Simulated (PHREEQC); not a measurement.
Dissolve 1.7 mol/kgw LiCl and 1 mol/kgw MgSO4 at 25 °C. Closed to the air; pH follows from the charge balance.

Equilibrium calculation in PHREEQC: Pitzer model, pitzer.dat.

Give the saturation index SI = log(IAP/K) of Epsomite (MgSO4:7H2O), Kieserite (MgSO4:H2O), Hexahydrite (MgSO4:6H2O), Brucite (Mg(OH)2), before anything precipitates. Which could form?

Epsomite -0.65; Kieserite -1.95; Hexahydrite -0.89; Brucite -5.00. All of them are undersaturated.

A positive SI says that a solid can form, not how fast.
